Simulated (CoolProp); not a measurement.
The fluid at 402.33 K and 10.5 MPa expands adiabatically to 0.715 MPa with isentropic efficiency 0.9. The same conditions are run with several fluids, on thermodynamics alone (safety and materials aside).

The numbers come from the reference Helmholtz-energy equation of state of each fluid (CHF3 (R23): Penoncello 2003; CH2F2 (R32): Tillner-Roth 1997; sulfur hexafluoride: Guder 2009; propylene: Lemmon 2013; R13: Platzer 1990) in CoolProp. The equations of Platzer and Polt are older, rougher fits.

```tsv
fluid	work (kJ/kg)	final temperature (K)	final phase	final density (kg/m³)
CHF3 (R23)	72.5	251.2	gas	26.9
CH2F2 (R32)	70.1	269.2	two-phase, vapour fraction 0.790	24.5
sulfur hexafluoride	36.1	302.0	gas	45.3
propylene	74.1	280.1	two-phase, vapour fraction 0.776	19.2
R13	49.1	272.0	gas	36.5
```
